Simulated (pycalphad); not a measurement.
An equivalent pycalphad script:

```python
from pycalphad import Database, equilibrium, calculate, variables as v
import numpy as np
db = Database('COST507.tdb')
comps = ['MG', 'CU', 'SI', 'VA']
phases = ['BCC_A2', 'CU19SI6_ETA', 'CU33SI7_DELTA', 'CU4SI_EPSILON', 'CU56SI11_GAMMA', 'CUMG2', 'CUMGSI_SIGMA', 'CUMGSI_TAU', 'DIAMOND_A4', 'FCC_A1', 'HCP_A3', 'LAVES_C15', 'LIQUID', 'MG2SI']
eq = equilibrium(db, comps, phases, {v.X('CU'): 0.0282, v.X('SI'): 0.0063, v.T: np.arange(1650, 349, -50), v.P: 101325, v.N: 1}, output=['HM', 'SM'])
```

CALPHAD calculation (pycalphad, COST 507 light-alloy database (1999)), 1 atm. No gas phase is included, though pure Mg would boil below 1650 K. These are 1990s assessments: newer ones move some temperatures and phases. Amounts are mole fractions of atoms. Kinetics are ignored, which matters at the lower temperatures.

Results at three of the temperatures:

```
T = 1650.00 K, P = 101325 Pa, N = 1 mol of atoms
G = -105270 J/mol, H = 50217 J/mol, S = 94.23 J/(mol K)  (SER reference)
chemical potentials (J/mol): Mg -103022, Cu -166868, Si -174070
phase             fraction      x(Mg)      x(Cu)      x(Si)
LIQUID              1.0000     0.9655     0.0282     0.0063
```

```
T = 650.00 K, P = 101325 Pa, N = 1 mol of atoms
G = -26365 J/mol, H = 8213 J/mol, S = 53.20 J/(mol K)  (SER reference)
chemical potentials (J/mol): Mg -25275, Cu -52882, Si -74774
phase             fraction      x(Mg)      x(Cu)      x(Si)
HCP_A3              0.8968     0.9999   0.000122   8.08e-08
CUMG2               0.0843     0.6667     0.3333       none
MG2SI               0.0189     0.6667       none     0.3333
```

```
T = 350.00 K, P = 101325 Pa, N = 1 mol of atoms
G = -12698 J/mol, H = 86 J/mol, S = 36.53 J/(mol K)  (SER reference)
chemical potentials (J/mol): Mg -11542, Cu -39675, Si -69062
phase             fraction      x(Mg)      x(Cu)      x(Si)
HCP_A3              0.8965     1.0000   3.35e-08      1e-14
CUMG2               0.0846     0.6667     0.3333       none
MG2SI               0.0189     0.6667       none     0.3333
```

Changes of the phase set, refined by bisection:

```tsv
T (K)	phases above	phases below
895.6	liquid	hcp + liquid
849.0	hcp + liquid	hcp + liquid + MG2SI
751.5	hcp + liquid + MG2SI	CUMG2 + hcp + MG2SI
```

Database names, with the compositions (at.%) that they take in these runs: MG2SI: Mg 67 Si 33; CUMG2: Mg 67 Cu 33. HCP_A3 is hcp. An entry "none" or "no" means that the model of the phase leaves that element out.
